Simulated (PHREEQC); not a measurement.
Part of a PHREEQC output (ion-association model, phreeqc.dat) (species under 1e-09 mol/kgw left out):

```
Initial solution 1.

-----------------------------Solution composition------------------------------

	Elements           Molality       Moles

	Al                6.580e-04   6.580e-04
	Ba                2.000e-05   2.000e-05
	Ca                4.210e-03   4.210e-03
	Cl                3.790e-04   3.790e-04
	Fe(3)             2.840e-06   2.840e-06
	K                 2.690e-04   2.690e-04
	Mg                2.090e-03   2.090e-03
	Na                1.960e-03   1.960e-03
	Pb                2.180e-06   2.180e-06
	S(6)              9.170e-03   9.170e-03

----------------------------Description of solution----------------------------

                                       pH  =   2.810
                                       pe  =  10.900
    Specific Conductance (µS/cm,  25°C)  = 1963
                        Density (g/cm³)  =   0.99819
                               Volume (L)  =   1.00301
                        Activity of water  =   1.000
                 Ionic strength (mol/kgw)  =   2.485e-02
                       Mass of water (kg)  =   1.000e+00
                 Total alkalinity (eq/kg)  =  -2.376e-03
                       Temperature (°C)  =  25.00
                  Electrical balance (eq)  =   5.072e-04
 Percent error, 100*(Cat-|An|)/(Cat+|An|)  =   1.85
                               Iterations  =   8
                                  Total H  = 1.110148e+02
                                  Total O  = 5.554290e+01

----------------------------Distribution of species----------------------------

                                               Log       Log       Log    mole V
   Species          Molality    Activity  Molality  Activity     Gamma  cm³/mol

   H+              1.757e-03   1.549e-03    -2.755    -2.810    -0.055      0.00
   H2O             5.551e+01   9.997e-01     1.744    -0.000     0.000     18.07
Al            6.580e-04
   AlSO4+          4.850e-04   4.174e-04    -3.314    -3.379    -0.065     (0)
   Al+3            1.198e-04   3.846e-05    -3.921    -4.415    -0.494    -41.61
   Al(SO4)2-       5.264e-05   4.530e-05    -4.279    -4.344    -0.065     (0)
   AlOH+2          4.398e-07   2.466e-07    -6.357    -6.608    -0.251    -27.41
   AlHSO4+2        1.049e-07   5.732e-08    -6.979    -7.242    -0.263     (0)
   Al(OH)2+        1.441e-09   1.247e-09    -8.841    -8.904    -0.063     (0)
Ba            2.000e-05
   Ba+2            1.034e-05   5.648e-06    -4.985    -5.248    -0.263    -12.37
   BaSO4           9.660e-06   9.715e-06    -5.015    -5.013     0.002     (0)
Ca            4.210e-03
   Ca+2            3.132e-03   1.756e-03    -2.504    -2.756    -0.251    -17.77
   CaSO4           1.065e-03   1.072e-03    -2.972    -2.970     0.002      7.50
   CaHSO4+         1.269e-05   1.091e-05    -4.897    -4.962    -0.066     (0)
Cl            3.790e-04
   Cl-             3.790e-04   3.246e-04    -3.421    -3.489    -0.067     18.19
   PbCl+           8.560e-09   7.359e-09    -8.068    -8.133    -0.066      8.04
Fe(3)         2.840e-06
   FeSO4+          2.104e-06   1.817e-06    -5.677    -5.741    -0.064     (0)
   FeOH+2          3.623e-07   2.012e-07    -6.441    -6.696    -0.255     (0)
   Fe(SO4)2-       1.587e-07   1.364e-07    -6.800    -6.865    -0.066     (0)
   Fe+3            1.504e-07   4.827e-08    -6.823    -7.316    -0.494     (0)
   Fe(OH)2+        4.969e-08   4.300e-08    -7.304    -7.367    -0.063     (0)
   FeHSO4+2        1.379e-08   7.534e-09    -7.860    -8.123    -0.263     (0)
K             2.690e-04
   K+              2.627e-04   2.248e-04    -3.580    -3.648    -0.068      9.12
   KSO4-           6.265e-06   5.421e-06    -5.203    -5.266    -0.063     34.22
Mg            2.090e-03
   Mg+2            1.437e-03   8.166e-04    -2.843    -3.088    -0.245    -21.46
   MgSO4           6.533e-04   6.570e-04    -3.185    -3.182     0.002      5.84
Na            1.960e-03
   Na+             1.927e-03   1.662e-03    -2.715    -2.779    -0.064     -1.30
   NaSO4-          3.303e-05   2.858e-05    -4.481    -4.544    -0.063     14.84
Pb            2.180e-06
   PbSO4           1.093e-06   1.099e-06    -5.961    -5.959     0.002     (0)
   Pb+2            1.042e-06   5.694e-07    -5.982    -6.245    -0.263    -15.18
   Pb(SO4)2-2      3.624e-08   1.980e-08    -7.441    -7.703    -0.263     (0)
   PbCl+           8.560e-09   7.359e-09    -8.068    -8.133    -0.066      8.04
S(6)          9.170e-03
   SO4-2           6.195e-03   3.432e-03    -2.208    -2.464    -0.256     14.99
   CaSO4           1.065e-03   1.072e-03    -2.972    -2.970     0.002      7.50
   MgSO4           6.533e-04   6.570e-04    -3.185    -3.182     0.002      5.84
   HSO4-           6.011e-04   5.168e-04    -3.221    -3.287    -0.066     40.39
   AlSO4+          4.850e-04   4.174e-04    -3.314    -3.379    -0.065     (0)
   Al(SO4)2-       5.264e-05   4.530e-05    -4.279    -4.344    -0.065     (0)
   NaSO4-          3.303e-05   2.858e-05    -4.481    -4.544    -0.063     14.84
   CaHSO4+         1.269e-05   1.091e-05    -4.897    -4.962    -0.066     (0)
   BaSO4           9.660e-06   9.715e-06    -5.015    -5.013     0.002     (0)
   KSO4-           6.265e-06   5.421e-06    -5.203    -5.266    -0.063     34.22
   FeSO4+          2.104e-06   1.817e-06    -5.677    -5.741    -0.064     (0)
   PbSO4           1.093e-06   1.099e-06    -5.961    -5.959     0.002     (0)
   Fe(SO4)2-       1.587e-07   1.364e-07    -6.800    -6.865    -0.066     (0)
   AlHSO4+2        1.049e-07   5.732e-08    -6.979    -7.242    -0.263     (0)
   Pb(SO4)2-2      3.624e-08   1.980e-08    -7.441    -7.703    -0.263     (0)
   FeHSO4+2        1.379e-08   7.534e-09    -7.860    -8.123    -0.263     (0)

------------------------------Saturation indices-------------------------------

  Phase               SI** log IAP   log K(298 K,   1 atm)

  Al(OH)3(a)       -6.79      4.01   10.80  Al(OH)3
  Alunite          -3.56     -4.96   -1.40  KAl3(SO4)2(OH)6
  Anglesite        -0.92     -8.71   -7.79  PbSO4
  Barite            2.13     -7.71   -9.84  BaSO4
  Fe(OH)3(a)       -3.78      1.11    4.89  Fe(OH)3
  Gibbsite         -4.10      4.01    8.11  Al(OH)3
  Goethite          2.11      1.11   -1.00  FeOOH
  Gypsum           -0.64     -5.22   -4.58  CaSO4:2H2O
  H2(g)           -27.47    -30.57   -3.10  H2
  H2O(g)           -1.50     -0.00    1.50  H2O
  Halite           -7.84     -6.27    1.57  NaCl
  Hematite          6.23      2.23   -4.01  Fe2O3
  Jarosite-K       -4.46    -13.67   -9.21  KFe3(SO4)2(OH)6
  O2(g)           -28.35    -31.24   -2.89  O2
  Pb(OH)2          -8.77     -0.62    8.15  Pb(OH)2
  Sylvite          -8.04     -7.14    0.90  KCl

**For a gas, SI = log10(fugacity). Fugacity = pressure * phi / 1 atm.
  For ideal gases, phi = 1.
```

### Question
What share of the Mg does its main species hold, and what mean charge does dissolved Mg carry?

### Answer
Mg+2 holds 69 % of the Mg; over all its species the charge per Mg is 1.37.

This is a speciation only: nothing precipitates in the calculation. Saturation is exceeded, for instance for Barite, Hematite (slow to form); the values hold only as long as no solid forms. Rows of some solids may be left out of the saturation table. The printed conductance leaves out ions that have no diffusion coefficient in the database.
